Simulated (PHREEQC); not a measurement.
## Spent oxide etchant: an equilibrium model

Solution (89 °C): 0.0036 mol/kgw NH4HF2, 0.025 mol/kgw (NH4)2SiF6, 5.2e-05 mol/kgw H3PO4 and 9.7e-06 mol/kgw HCl. It is in equilibrium with CO2 at log p = 0 (atm). Otherwise closed; pH follows from the charge balance.

Computed with PHREEQC (ion-association model, wateq4f.dat).

Q: Give the saturation index SI = log(IAP/K) of Quartz (SiO2), SiO2(a) (SiO2), Chalcedony (SiO2), before anything precipitates. Which could form?

A: Quartz +0.47; SiO2(a) -0.46; Chalcedony +0.20. Supersaturated: Quartz, Chalcedony. (pH 3.46.)

Carbamate, which ammonia and carbonate form, is missing from the database. H3PO4, which wateq4f.dat lacks, is added to it with the constant of phreeqc.dat. At this temperature some constants are extrapolated from 25 °C, and those without enthalpy data are left unchanged. SiF6-2 is the database's only silicon fluoride.

A positive SI says that a solid can form, not how fast.
